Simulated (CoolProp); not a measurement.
The fluid at 293.15 K and 0.0203 MPa (gas) is heated at constant pressure to 333.6 K. The same conditions are run with several fluids, on thermodynamics alone (safety and materials aside).

Computed with CoolProp (reference Helmholtz-energy equation of state of each fluid (acetone: Lemmon 2006; nitrogen: Span 2000; R114: Platzer 1990; dry air: Lemmon 2000; R1336mzz(Z): McLinden 2020)). The equations of Platzer and Polt are older, rougher fits. Blends and air are pseudo-pure fits.

Q: Rank acetone, nitrogen, R114, dry air, R1336mzz(Z) by heat (kJ/kg), highest first.

A: acetone (55.8), nitrogen (42.1), dry air (40.7), R1336mzz(Z) (35.5), R114 (28.7)

```csv
fluid,final density (kg/m³)
acetone,0.429
nitrogen,0.205
R114,1.26
dry air,0.212
R1336mzz(Z),1.21
```
